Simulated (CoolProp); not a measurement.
The fluid at 293.15 K and 0.115 MPa is throttled through a valve to 0.0206 MPa with no heat exchange. The same conditions are run with several fluids, on thermodynamics alone (safety and materials aside).

Model: reference Helmholtz-energy equation of state of each fluid (C2F6 (R116): Lemmon 2006; R407C: Lemmon 2003; R1234yf: Lemmon 2022; cyclopropane: Polt 1992; ethane: Bücker 2006), in CoolProp. The equations of Platzer and Polt are older, rougher fits. Blends and air are pseudo-pure fits.

Question: Rank C2F6 (R116), R407C, R1234yf, cyclopropane, ethane by temperature change (K), highest first.

Answer: C2F6 (R116) (-0.8), ethane (-1.1), R1234yf (-1.8), R407C (-2.1), cyclopropane (-2.4)

```tsv
fluid	final density (kg/m³)
C2F6 (R116)	1.17
R407C	0.736
R1234yf	0.975
cyclopropane	0.360
ethane	0.255
```
